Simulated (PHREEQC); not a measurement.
# Acid mine or pickling water (model solution)

A made-up water analysis in mg/L, 16 °C, pH 3.5, pe 10.1:

```
constituent  mg/L
-----------  ----
Na            191
K            59.4
Ca           38.4
Mg            158
Cl            256
S(6) as SO4   854
Zn           3.02
Pb           32.5
Cd           47.5
F            1.18
```

Valence states are taken as typed.

Computed with PHREEQC (ion-association model, wateq4f.dat).

### Question
Give the saturation index SI = log(IAP/K) of Epsomite (MgSO4:7H2O), Fluorite (CaF2), Mirabilite (Na2SO4:10H2O), before anything precipitates. Which could form?

### Answer
Epsomite -2.85; Fluorite -1.62; Mirabilite -5.24. All of them are undersaturated. (pH 3.50.)

A positive SI says that a solid can form, not how fast.
